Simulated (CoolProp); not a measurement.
The fluid at 362.57 K and 0.272 MPa is throttled through a valve to 0.098 MPa with no heat exchange. The same conditions are run with several fluids, on thermodynamics alone (safety and materials aside).

Computed with CoolProp (reference Helmholtz-energy equation of state of each fluid (R1234ze(Z): Akasaka 2019; R1234ze(E): Thol 2016; sulfur hexafluoride: Guder 2009; n-perfluoropentane: Gao 2022; normal hydrogen: Leachman 2009)).

**Question.** Rank R1234ze(Z), R1234ze(E), sulfur hexafluoride, n-perfluoropentane, normal hydrogen by temperature change (K), highest first.

**Answer.** normal hydrogen (+0.1), sulfur hexafluoride (-1.0), R1234ze(E) (-2.0), n-perfluoropentane (-2.2), R1234ze(Z) (-3.5)

| fluid | final density (kg/m³) |
|---|---|
| R1234ze(Z) | 3.82 |
| R1234ze(E) | 3.77 |
| sulfur hexafluoride | 4.79 |
| n-perfluoropentane | 9.70 |
| normal hydrogen | 0.0655 |
